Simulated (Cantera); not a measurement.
Adiabatic ignition

An adiabatic, constant-volume homogeneous reactor starts with CH4 : O2 : N2 = 1 : 3.77 : 14.2 (molar parts), at 1275 K and 10.0 bar.

Cantera simulation using GRI-Mech 3.0 (53 species, 325 reactions); the numbers are that mechanism's predictions, not measurements.

```tsv
t (s)	T (K)	P (bar)	x CH4	x O2	x C2H6	x H2O2	x CH2CO
5.00e-6	1275	10.00	0.0527	0.199	1.12e-11	1.34e-9	<1e-12
1.13e-5	1275	10.00	0.0527	0.199	1.42e-10	5.75e-9	<1e-12
2.55e-5	1275	10.00	0.0527	0.199	2.06e-9	2.07e-8	<1e-12
5.77e-5	1275	10.00	0.0527	0.199	3.99e-8	5.86e-8	<1e-12
0.000130	1275	10.0	0.0527	0.199	1.05e-6	1.27e-7	3.70e-12
0.000294	1276	10.0	0.0526	0.199	1.49e-5	2.52e-7	4.10e-10
0.000665	1278	10.0	0.0522	0.198	9.21e-5	8.61e-7	1.91e-8
0.00150	2588	20.4	<1e-12	0.0913	<1e-12	1.16e-6	<1e-12
0.00340	2563	20.2	<1e-12	0.0859	<1e-12	1.07e-6	<1e-12
0.00767	2555	20.1	<1e-12	0.0843	<1e-12	1.04e-6	<1e-12
0.0173	2555	20.1	<1e-12	0.0842	<1e-12	1.04e-6	<1e-12
0.0392	2555	20.1	<1e-12	0.0842	<1e-12	1.04e-6	<1e-12
0.0885	2555	20.1	<1e-12	0.0842	<1e-12	1.04e-6	<1e-12
0.200	2555	20.1	<1e-12	0.0842	<1e-12	1.04e-6	<1e-12
```
x: mole fraction; the columns are a selection and need not sum to one.

| Quantity | Value |
|---|---|
| time of steepest temperature rise | 1.42 ms |
| temperature at 0.200 s | 2555 K |
| equilibrium temperature | 2555 K |
| x(CH4) at 0.200 s | <1e-12 (gas-phase equilibrium <1e-12) |
| x(O2) at 0.200 s | 0.0842 (gas-phase equilibrium 0.0842) |
| x(C2H6) at 0.200 s | <1e-12 (gas-phase equilibrium <1e-12) |
